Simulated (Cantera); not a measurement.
A closed system holds: 1 mol SiCl4, 270 mol H2, 0.0085 mol C2H4.

Points: T (K) = 1300, 1350, 1400, 1450, 1500, 1550, 1600, 1650, 1700, 1750, 1800, 1850; P (Pa) = 100, 320, 1000, 3200, 10000, 32000, 100000.

Cantera's Mixture.equilibrate('TP', solver="vcs", rtol=1e-11, max_steps=5000) on the NASA tables stopped like this:

```
ERROR: FAILURE its = 5001!

*******************************************************************************
CanteraError thrown by MultiPhase::equilibrate:
VCS solver failed. Return code: -1
*******************************************************************************
```

Q: What got this run through?

A: One answer among several that fit: The failure is numerical, not chemical. The same input converged with solver="gibbs", rtol=1e-10, max_steps=50000, and the result passed a check of the equilibrium conditions:
```
   1300        100  Si(cr) + SiC(b)
   1350        100  Si(cr) + SiC(b)
   1400        100  Si(cr) + SiC(b)
   1450        100  Si(cr) + SiC(b)
   1500        100  Si(cr) + SiC(b)
   1550        100  Si(cr) + SiC(b)
   1600        100  Si(cr) + SiC(b)
   1650        100  Si(cr) + SiC(b)
   1700        100  Si(L) + SiC(b)
   1750        100  Si(L) + SiC(b)
   1800        100  SiC(b)
   1850        100  SiC(b)
   1300        320  Si(cr) + SiC(b)
   1350        320  Si(cr) + SiC(b)
   1400        320  Si(cr) + SiC(b)
   1450        320  Si(cr) + SiC(b)
   1500        320  Si(cr) + SiC(b)
   1550        320  Si(cr) + SiC(b)
   1600        320  Si(cr) + SiC(b)
   1650        320  Si(cr) + SiC(b)
   1700        320  Si(L) + SiC(b)
   1750        320  Si(L) + SiC(b)
   1800        320  Si(L) + SiC(b)
   1850        320  Si(L) + SiC(b)
   1300       1000  Si(cr) + SiC(b)
   1350       1000  Si(cr) + SiC(b)
   1400       1000  Si(cr) + SiC(b)
   1450       1000  Si(cr) + SiC(b)
   1500       1000  Si(cr) + SiC(b)
   1550       1000  Si(cr) + SiC(b)
   1600       1000  Si(cr) + SiC(b)
   1650       1000  Si(cr) + SiC(b)
   1700       1000  Si(L) + SiC(b)
   1750       1000  Si(L) + SiC(b)
   1800       1000  Si(L) + SiC(b)
   1850       1000  Si(L) + SiC(b)
   1300       3200  Si(cr) + SiC(b)
   1350       3200  Si(cr) + SiC(b)
   1400       3200  Si(cr) + SiC(b)
   1450       3200  Si(cr) + SiC(b)
   1500       3200  Si(cr) + SiC(b)
   1550       3200  Si(cr) + SiC(b)
   1600       3200  Si(cr) + SiC(b)
   1650       3200  Si(cr) + SiC(b)
   1700       3200  Si(L) + SiC(b)
   1750       3200  Si(L) + SiC(b)
   1800       3200  Si(L) + SiC(b)
   1850       3200  Si(L) + SiC(b)
   1300      1e+04  Si(cr) + SiC(b)
   1350      1e+04  Si(cr) + SiC(b)
   1400      1e+04  Si(cr) + SiC(b)
   1450      1e+04  Si(cr) + SiC(b)
   1500      1e+04  Si(cr) + SiC(b)
   1550      1e+04  Si(cr) + SiC(b)
   1600      1e+04  Si(cr) + SiC(b)
   1650      1e+04  Si(cr) + SiC(b)
   1700      1e+04  Si(L) + SiC(b)
   1750      1e+04  Si(L) + SiC(b)
   1800      1e+04  Si(L) + SiC(b)
   1850      1e+04  Si(L) + SiC(b)
   1300    3.2e+04  Si(cr) + SiC(b)
   1350    3.2e+04  Si(cr) + SiC(b)
   1400    3.2e+04  Si(cr) + SiC(b)
   1450    3.2e+04  Si(cr) + SiC(b)
   1500    3.2e+04  Si(cr) + SiC(b)
   1550    3.2e+04  Si(cr) + SiC(b)
   1600    3.2e+04  Si(cr) + SiC(b)
   1650    3.2e+04  Si(cr) + SiC(b)
   1700    3.2e+04  Si(L) + SiC(b)
   1750    3.2e+04  Si(L) + SiC(b)
   1800    3.2e+04  Si(L) + SiC(b)
   1850    3.2e+04  Si(L) + SiC(b)
   1300      1e+05  Si(cr) + SiC(b)
   1350      1e+05  Si(cr) + SiC(b)
   1400      1e+05  Si(cr) + SiC(b)
   1450      1e+05  Si(cr) + SiC(b)
   1500      1e+05  Si(cr) + SiC(b)
   1550      1e+05  Si(cr) + SiC(b)
   1600      1e+05  Si(cr) + SiC(b)
   1650      1e+05  Si(cr) + SiC(b)
   1700      1e+05  Si(L) + SiC(b)
   1750      1e+05  Si(L) + SiC(b)
   1800      1e+05  Si(L) + SiC(b)
   1850      1e+05  Si(L) + SiC(b)
```

The gas is ideal and each condensed phase is pure. Mutual solubility and eutectic melting of coexisting phases are not modelled. The tables' values for SiCl3 are old estimates.
